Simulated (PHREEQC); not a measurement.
Part of a PHREEQC output (ion-association model, phreeqc.dat) (species under 1e-09 mol/kgw left out):

```
Initial solution 1.

-----------------------------Solution composition------------------------------

	Elements           Molality       Moles

	Cl                1.220e+00   1.220e+00
	Cu(2)             3.400e-02   3.400e-02
	Na                1.150e+00   1.150e+00

----------------------------Description of solution----------------------------

                                       pH  =   2.852      Charge balance
                                       pe  =   4.000
    Specific Conductance (µS/cm,  17°C)  = 75933
                        Density (g/cm³)  =   1.04807
                               Volume (L)  =   1.02268
                        Activity of water  =   0.959
                 Ionic strength (mol/kgw)  =   1.229e+00
                       Mass of water (kg)  =   1.000e+00
                 Total alkalinity (eq/kg)  =  -1.900e-03
                       Temperature (°C)  =  17.00
                  Electrical balance (eq)  =   4.840e-13
 Percent error, 100*(Cat-|An|)/(Cat+|An|)  =   0.00
                               Iterations  =  10
                                  Total H  = 1.110143e+02
                                  Total O  = 5.550622e+01

----------------------------Distribution of species----------------------------

                                               Log       Log       Log    mole V
   Species          Molality    Activity  Molality  Activity     Gamma  cm³/mol

   H+              1.900e-03   1.406e-03    -2.721    -2.852    -0.131      0.00
   H2O             5.551e+01   9.593e-01     1.744    -0.018     0.000     18.04
Cl            1.220e+00
   Cl-             1.207e+00   7.273e-01     0.082    -0.138    -0.220     18.71
   CuCl+           9.881e-03   5.850e-03    -2.005    -2.233    -0.228      4.81
   CuCl2           1.575e-03   2.091e-03    -2.803    -2.680     0.123     20.57
   CuCl3-          7.877e-06   4.663e-06    -5.104    -5.331    -0.228     (0)
   CuCl4-2         8.729e-08   1.405e-08    -7.059    -7.852    -0.793     (0)
Cu(2)         3.400e-02
   Cu+2            2.254e-02   4.469e-03    -1.647    -2.350    -0.703    -25.05
   CuCl+           9.881e-03   5.850e-03    -2.005    -2.233    -0.228      4.81
   CuCl2           1.575e-03   2.091e-03    -2.803    -2.680     0.123     20.57
   CuCl3-          7.877e-06   4.663e-06    -5.104    -5.331    -0.228     (0)
   CuCl4-2         8.729e-08   1.405e-08    -7.059    -7.852    -0.793     (0)
   CuOH+           5.152e-08   3.050e-08    -7.288    -7.516    -0.228     (0)
Na            1.150e+00
   Na+             1.150e+00   8.640e-01     0.061    -0.063    -0.124     -0.56

------------------------------Saturation indices-------------------------------

  Phase               SI** log IAP   log K(290 K,   1 atm)

  H2(g)           -13.74    -16.82   -3.08  H2
  H2O(g)           -1.73     -0.02    1.71  H2O
  Halite           -1.77     -0.20    1.56  NaCl
  O2(g)           -58.60    -61.43   -2.83  O2

**For a gas, SI = log10(fugacity). Fugacity = pressure * phi / 1 atm.
  For ideal gases, phi = 1.
```

Problem. What share of the Cu does its main species hold, and what mean charge does dissolved Cu carry?

Solution. Cu+2 holds 66 % of the Cu; over all its species the charge per Cu is 1.62.

This is a speciation only: nothing precipitates in the calculation. Caution: at this ionic strength the ion-association model is outside its range; a Pitzer model would be the better tool where its parameters exist. Rows of some solids may be left out of the saturation table. The pe isn't typed and stays at its default of 4, so the indices of metals, sulfur and redox gases mean little. Solids whose constants lack an enthalpy keep their 25 °C log K in the table.
